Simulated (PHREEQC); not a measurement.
Predominance of Cu at 25 °C: total Cu 7e-05 mol/kgw, in an inert sodium salt; pH is set by adding NaOH or an inert acid, and the ionic strength runs from 0.0013 to 0.14 mol/kgw over the map. No CO2 enters from the air. The second axis is pe, inside the stability field of water, with full redox equilibrium. Only these solids could form: Tenorite, CuMetal, Cuprite.  Each point names the form that holds most of the Cu.

The numbers come from PHREEQC with the ion-association model, wateq4f.dat.

At pe = 0.5, how does the predominant form change with pH (grid from 1 to 13, step 1)?

CuMetal (solid) at pH 1 to 7; Cuprite (solid) at pH 8 to 10; Tenorite (solid) at pH 11 to 13.

At pe = 5, how does the predominant form change with pH (grid from 1 to 13, step 1)?

Cu+2 at pH 1 to 6; Tenorite (solid) at pH 7 to 13.

Phases and species missing from the database can't appear, and slow reactions may keep a real system off this map.
